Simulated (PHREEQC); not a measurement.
A solution holds 0.0012 mol MnSO4 and 0.12 mol SrBr2 per kg of water, at 45 °C. Closed to the air; pH follows from the charge balance.

Equilibrium calculation in PHREEQC: ion-association model, wateq4f.dat.

No solid was allowed to form.

Question: Predict the pH, activity of water.

Answer: pH 6.53; activity of water 0.994.

Question: In which forms is S present?

Answer: SrSO4 61 %, SO4-2 39 %, MnSO4 0.6 % of the S.

The solution is supersaturated, for example in Celestite, so a real one may precipitate; this is no full list. Complexes and solids missing from the database can't appear. Away from 25 °C the constants follow the database's enthalpies or fits; those with neither stay at their 25 °C values.
